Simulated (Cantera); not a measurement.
Feed: 1 mol Ti(OiPr)4, 50 mol N2, 23 mol H2, held at 3.00 mbar.

These are equilibrium values from Cantera (NASA tables, ideal gas, pure condensed phases), not measurements of a reactor. Candidate condensed phases: C, C6H6, C7H8, C8H18, H2O, Ti, TiC, TiN, TiO, TiO2, Ti2O3, Ti3O5, Ti4O7; 139 gas species. The feed counts by its element totals alone. TiC: taken at fixed stoichiometry. Equilibrium is a limit: real reactors are often held back by kinetics, nucleation or transport.

Task: At 1600 K, list the 4 most abundant gas species with their mole fractions, and the condensed phases.

Result: N2 0.549, H2 0.406, CO 0.0439, HCN 0.000966. Condensed: C(graphite) + TiC(s).
